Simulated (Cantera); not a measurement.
Input: 1 mol CH3F, 0.011 mol F2, held at 2000 °C and 0.720 Torr.

Method: chemical equilibrium by Gibbs-energy minimisation in Cantera with the NASA 1993 tables (ideal gas, pure condensed phases). Equilibrium is a limit: real reactors are often held back by kinetics, nucleation or transport.

| species | before | after |
|---|---|---|
| F | 0.000228 | 0.471 |
| HF | 0.466 | 0.380 |
| CF2 | 3.22e-8 | 0.138 |
| H2 | 0.368 | 5.71e-8 |
| H | 0.165 | 6.48e-5 |
| CF4 | <1e-9 | 0.00279 |
| C2H2 (acetylene) | 0.00139 | <1e-9 |
| CF3 | <1e-9 | 0.00101 |
| C2H | 2.62e-5 | 1.03e-8 |
| CF | 3.43e-6 | 0.00710 |
| C3 | 1.05e-5 | 1.05e-5 |
| C(graphite), mol | 0.994 | 0.608 |
Gas species are given as mole fractions.

Task: Which change was made?
A. CH3F replaced by CHF3
B. temperature from 2000 °C to 852 °C
C. temperature from 2000 °C to 1052 °C
D. temperature from 2000 °C to 3102 °C

Result: A, CH3F replaced by CHF3. Gases not in the tables: C2F6 and larger saturated fluorocarbons
